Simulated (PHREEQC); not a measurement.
PHREEQC input (ion-association model, phreeqc.dat):

```
SOLUTION 1
  temp 25
  units mol/kgw
  pH 7 charge
  Cl 0.1008
  Cu(2) 0.0034
  Li 0.003
END
```

Output:

```
Initial solution 1.

-----------------------------Solution composition------------------------------

	Elements           Molality       Moles

	Cl                1.008e-01   1.008e-01
	Cu(2)             3.400e-03   3.400e-03
	Li                3.000e-03   3.000e-03

----------------------------Description of solution----------------------------

                                       pH  =   1.125      Charge balance
                                       pe  =   4.000
    Specific Conductance (µS/cm,  25°C)  = 33156
                        Density (g/cm³)  =   0.99918
                               Volume (L)  =   1.00473
                        Activity of water  =   0.997
                 Ionic strength (mol/kgw)  =   1.035e-01
                       Mass of water (kg)  =   1.000e+00
                 Total alkalinity (eq/kg)  =  -9.100e-02
                       Temperature (°C)  =  25.00
                  Electrical balance (eq)  =   1.039e-14
 Percent error, 100*(Cat-|An|)/(Cat+|An|)  =   0.00
                               Iterations  =   8
                                  Total H  = 1.111034e+02
                                  Total O  = 5.550622e+01

----------------------------Distribution of species----------------------------

                                               Log       Log       Log    mole V
   Species          Molality    Activity  Molality  Activity     Gamma  cm³/mol

   H+              9.100e-02   7.498e-02    -1.041    -1.125    -0.084      0.00
   OH-             1.773e-13   1.345e-13   -12.751   -12.871    -0.120     -3.72
   H2O             5.551e+01   9.966e-01     1.744    -0.001     0.000     18.07
Cl            1.008e-01
   Cl-             1.005e-01   7.676e-02    -0.998    -1.115    -0.117     18.34
   CuCl+           3.273e-04   2.509e-04    -3.485    -3.600    -0.115      0.95
   CuCl2           1.010e-05   1.034e-05    -4.996    -4.985     0.010     31.02
   CuCl3-          3.674e-09   2.817e-09    -8.435    -8.550    -0.115     (0)
   CuCl4-2         2.913e-12   1.084e-12   -11.536   -11.965    -0.429     (0)
Cu(2)         3.400e-03
   Cu+2            3.063e-03   1.215e-03    -2.514    -2.916    -0.402    -25.94
   CuCl+           3.273e-04   2.509e-04    -3.485    -3.600    -0.115      0.95
   CuCl2           1.010e-05   1.034e-05    -4.996    -4.985     0.010     31.02
   CuCl3-          3.674e-09   2.817e-09    -8.435    -8.550    -0.115     (0)
   CuOH+           2.106e-10   1.614e-10    -9.677    -9.792    -0.115     (0)
   CuCl4-2         2.913e-12   1.084e-12   -11.536   -11.965    -0.429     (0)
   Cu2(OH)2+2      3.093e-14   1.141e-14   -13.510   -13.943    -0.433     (0)
   Cu(OH)2         4.378e-15   4.484e-15   -14.359   -14.348     0.010     (0)
   Cu(OH)3-        4.608e-27   3.591e-27   -26.336   -26.445    -0.108     (0)
   Cu(OH)4-2       2.583e-38   9.524e-39   -37.588   -38.021    -0.433     (0)
H(0)          7.773e-14
   H2              3.886e-14   3.980e-14   -13.410   -13.400     0.010     28.61
Li            3.000e-03
   Li+             3.000e-03   2.381e-03    -2.523    -2.623    -0.100     -1.14
O(0)          0.000e+00
   O2              0.000e+00   0.000e+00   -65.593   -65.583     0.010     30.40

------------------------------Saturation indices-------------------------------

  Phase               SI** log IAP   log K(298 K,   1 atm)

  H2(g)           -10.30    -13.40   -3.10  H2
  H2O(g)           -1.50     -0.00    1.50  H2O
  O2(g)           -62.69    -65.58   -2.89  O2

**For a gas, SI = log10(fugacity). Fugacity = pressure * phi / 1 atm.
  For ideal gases, phi = 1.
```

Precipitation was switched off in this run. Species that the database lacks are ignored. Rows of some solids may be left out of the saturation table. The pe isn't typed and stays at its default of 4, so the indices of metals, sulfur and redox gases mean little.
